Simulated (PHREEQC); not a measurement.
Hard or scaling water

Make-up at 5 °C: 9.2e-05 mol CaSO4 and 8e-05 mol Na2HPO4 per kg of water. Closed to the air; pH follows from the charge balance.

Equilibrium calculation in PHREEQC: ion-association model, phreeqc.dat.

Give the saturation index SI = log(IAP/K) of Hydroxyapatite (Ca5(PO4)3OH), Gypsum (CaSO4:2H2O), before anything precipitates. Which could form?

Hydroxyapatite +3.24; Gypsum -3.59. Supersaturated: Hydroxyapatite. (pH 8.70.)

At this temperature some constants are extrapolated from 25 °C, and those without enthalpy data are left unchanged.

A positive SI says that a solid can form, not how fast.
